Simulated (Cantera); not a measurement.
What does this Cantera script print?

```python
import numpy as np
import cantera as ct

gas_names = """
    O2 AL2O B2O3
""".split()
cond_names = """
    Cu(cr) Cu(L) Cu2O(s) Cu2O(L) AL(cr) AL(L) AL2O3(a) AL2O3(L) B(b) B(L) V(cr) V(L) V2O4(I) V2O4(II)
    V2O4(L)
""".split()


# ... load() reads the species with a 1 bar reference pressure and builds the phases ...
species = {s.name: s for s in load("nasa_gas.yaml", gas_names) + load("nasa_condensed.yaml", cond_names)}
# Each term lists the table entries of one substance; the one whose range holds T is used.
reactions = {
    '4 Cu + O2(g) = 2 Cu2O':
        [(-4, ['Cu(cr)', 'Cu(L)']), (-1, ['O2']), (2, ['Cu2O(s)', 'Cu2O(L)'])],
    '1.333 Al + O2(g) = 0.6667 Al2O3':
        [(-1.3333333333333333, ['AL(cr)', 'AL(L)']), (-1, ['O2']), (0.6666666666666666, ['AL2O3(a)', 'AL2O3(L)'])],
    '4 Al + O2(g) = 2 Al2O(g)':
        [(-4, ['AL(cr)', 'AL(L)']), (-1, ['O2']), (2, ['AL2O'])],
    '1.333 B + O2(g) = 0.6667 B2O3(g)':
        [(-1.3333333333333333, ['B(b)', 'B(L)']), (-1, ['O2']), (0.6666666666666666, ['B2O3'])],
    'V + O2(g) = 0.5 V2O4':
        [(-1, ['V(cr)', 'V(L)']), (-1, ['O2']), (0.5, ['V2O4(I)', 'V2O4(II)', 'V2O4(L)'])],
}


def pick(names, T):
    return next(species[n] for n in names if species[n].thermo.min_temp <= T <= species[n].thermo.max_temp)


results = []
for label, terms in reactions.items():
    print(label)
    print("     T/K   dH/kJ  dS/(J/K)   dG/kJ   log10 K")
    for T in [300, 1048, 1248, 1448, 1648, 1848]:
        used = [(nu, pick(names, T)) for nu, names in terms]
        dH = sum(nu * s.thermo.h(T) for nu, s in used) / 1e6
        dS = sum(nu * s.thermo.s(T) for nu, s in used) / 1e3
        dG = dH - T * dS / 1e3
        logK = -dG * 1e6 / (ct.gas_constant * T * np.log(10))
        results.append((label, T, dH, dS, dG, logK, [s.name for _, s in used]))
        print(f"{T:8g} {dH:8.1f} {dS:8.1f} {dG:8.1f} {logK:8.2f}")
```

Output:

```
4 Cu + O2(g) = 2 Cu2O
     T/K   dH/kJ  dS/(J/K)   dG/kJ   log10 K
     300   -341.4   -153.0   -295.5    51.45
    1048   -334.8   -143.7   -184.1     9.18
    1248   -332.0   -141.3   -155.6     6.51
    1448   -381.3   -177.6   -124.1     4.48
    1648   -246.0    -88.5   -100.2     3.17
    1848   -239.8    -84.9    -82.8     2.34
1.333 Al + O2(g) = 0.6667 Al2O3
     T/K   dH/kJ  dS/(J/K)   dG/kJ   log10 K
     300  -1117.1   -209.0  -1054.5   183.59
    1048  -1128.8   -221.3   -896.9    44.70
    1248  -1127.4   -220.1   -852.8    35.69
    1448  -1125.7   -218.8   -808.9    29.18
    1648  -1123.8   -217.6   -765.2    24.25
    1848  -1121.7   -216.4   -721.8    20.40
4 Al + O2(g) = 2 Al2O(g)
     T/K   dH/kJ  dS/(J/K)   dG/kJ   log10 K
     300   -290.4    186.2   -346.3    60.29
    1048   -357.4    103.1   -465.5    23.20
    1248   -365.5     96.1   -485.4    20.31
    1448   -373.5     90.1   -504.0    18.18
    1648   -381.6     84.8   -521.4    16.53
    1848   -389.7     80.2   -537.9    15.20
1.333 B + O2(g) = 0.6667 B2O3(g)
     T/K   dH/kJ  dS/(J/K)   dG/kJ   log10 K
     300   -557.3    -23.7   -550.2    95.80
    1048   -559.6    -27.0   -531.3    26.48
    1248   -560.5    -27.8   -525.9    22.01
    1448   -561.6    -28.6   -520.2    18.77
    1648   -562.7    -29.3   -514.4    16.31
    1848   -564.0    -30.0   -508.5    14.37
V + O2(g) = 0.5 V2O4
     T/K   dH/kJ  dS/(J/K)   dG/kJ   log10 K
     300   -713.6   -182.3   -658.9   114.72
    1048   -698.8   -153.0   -538.5    26.84
    1248   -695.7   -150.3   -508.1    21.27
    1448   -692.8   -148.1   -478.3    17.25
    1648   -689.9   -146.3   -448.9    14.23
    1848   -630.7   -113.6   -420.7    11.89
```

Cantera with NASA thermochemical tables; ideal gases at 1 bar, condensed phases pure. Condensed species are held in their standard states even where they would react or evaporate.
